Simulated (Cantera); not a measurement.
A freely propagating, adiabatic, planar premixed flame of C2H4 : O2 : N2 = 1 : 4.17 : 15.7 (molar parts), unburnt at 548 K and 1.10 bar; mixture-averaged transport, grid criteria slope 0.08 and curve 0.16, no radiation.

Cantera simulation using GRI-Mech 3.0 (53 species, 325 reactions); the numbers are that mechanism's predictions, not measurements. GRI-Mech 3.0 was tuned for natural gas; its chemistry of ethylene as a main component is partial and can be far from experiment. Burning velocities carry a grid error of a few per cent, more on coarse grids.

### Question
What does this change do: inlet temperature 548 to 648 K?

### Answer
```tsv
quantity	before	after
laminar burning velocity	156 cm/s	223 cm/s
thermal thickness	0.260 mm	0.251 mm
peak x(CH2CO)	0.00207	0.00234
peak x(O)	0.00850	0.00982
peak x(HCO)	7.97e-5	9.46e-5
peak x(CO)	0.0581	0.0605
```

### Question
What does this change do: inlet temperature 548 to 650 K?

### Answer
| quantity | before | after |
|---|---|---|
| laminar burning velocity | 156 cm/s | 224 cm/s |
| thermal thickness | 0.260 mm | 0.250 mm |
| peak x(CH2CO) | 0.00207 | 0.00234 |
| peak x(O) | 0.00850 | 0.00985 |
| peak x(HCO) | 7.97e-5 | 9.49e-5 |
| peak x(CO) | 0.0581 | 0.0605 |
